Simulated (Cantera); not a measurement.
Charge: 1 mol TiN, 0.75 mol O2, 1.3 mol H2, 2.3 mol HCl, at 0.00470 bar.

Cantera equilibrium calculation (NASA polynomials, part measured and part estimated; ideal gas, pure solids and liquids). Candidate condensed phases: H2O, NH4Cl, Ti, TiCl2, TiCl3, TiCl4, TiN, TiO, TiO2, Ti2O3, Ti3O5, Ti4O7; 38 gas species. Mutual solubility and eutectic melting of coexisting phases are not modelled. TiN: taken at fixed stoichiometry. Condensed phases not in the tables: Magnéli phases beyond Ti4O7, TiOCl. Kinetics and transport are ignored.

**Question.** What share of the Ti ends up in condensed phases as a function of T (K), at 1123, 1223, 1323, 1423, 1523, 1623, 1723, 1823, 1923?

**Answer.** 
```csv
T (K),Ti condensed (%),as
1123,88.8,TiN(s) + Ti4O7(s)
1223,90.0,Ti3O5(s)
1323,90.0,Ti3O5(s)
1423,90.0,Ti3O5(s)
1523,90.9,Ti2O3(s) + Ti3O5(s)
1623,92.8,Ti2O3(s) + Ti3O5(s)
1723,94.1,Ti2O3(s) + Ti3O5(s)
1823,94.9,Ti2O3(s) + Ti3O5(s)
1923,95.3,Ti2O3(s) + Ti3O5(s)
```
